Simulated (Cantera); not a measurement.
Source: NASA polynomial tables (part measured, part estimated), evaluated in Cantera. Values are per mole of reaction as written; species without (g) are pure solids or liquids, kept so even where they would boil at 1 bar.

2 BaO + H₂(g) = 2 OH(g) + 2 Ba

```tsv
T (K)	ΔH° (kJ)	ΔS° (J/K)	ΔG° (kJ)	log10 K	condensed phases
423	1173.8	214.1	1083.2	-133.76	BaO(s), Ba(s)
623	___	___	___	___	BaO(s), Ba(s)
823	1169.9	207.6	999.1	-63.41	BaO(s), Ba(s)
1023	1184.7	222.2	957.3	-48.88	BaO(s), Ba(l)
1223	1183.8	221.5	912.9	-38.99	BaO(s), Ba(l)
1423	1182.5	220.5	868.7	-31.89	BaO(s), Ba(l)
1623	1180.8	219.4	824.7	-26.54	BaO(s), Ba(l)
1823	___	___	___	___	BaO(s), Ba(l)
2023	1176.3	216.9	737.5	-19.04	BaO(s), Ba(l)
2223	1173.3	215.5	694.2	-16.31	BaO(s), Ba(l)
2423	1052.7	162.8	658.3	-14.19	BaO(l), Ba(l)
```

Q: Fill in the missing entries.

A: 
- 623, ΔH° (kJ): 1171.7
- 623, ΔS° (J/K): 210.0
- 623, ΔG° (kJ): 1040.8
- 623, log10 K: -87.26
- 1823, ΔH° (kJ): 1178.8
- 1823, ΔS° (J/K): 218.2
- 1823, ΔG° (kJ): 781.0
- 1823, log10 K: -22.38
